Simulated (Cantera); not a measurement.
Feed: 1 mol CH3OH, 0.12 mol NH3, at 2725 °C and 13.3 mbar.

Cantera equilibrium calculation (NASA polynomials, part measured and part estimated; ideal gas, pure solids and liquids). Candidate condensed phases: C, C6H6, C7H8, C8H18, H2O; 136 gas species. Rates play no part.

Base state: H 0.584, CO 0.219, H2 0.184, N2 0.0131, N 1.36e-5, HCN 1.02e-5 (mole fractions); condensed: gas only.

Q: What changes in the equilibrium state with this change: NH3 from 0.12 to 1.3 mol?

A: 
```tsv
species	before	after
H	0.584	0.599
H2	0.184	0.194
CO	0.219	0.125
N2	0.0131	0.0813
N	1.36e-5	3.40e-5
HCN	1.02e-5	1.33e-5
```
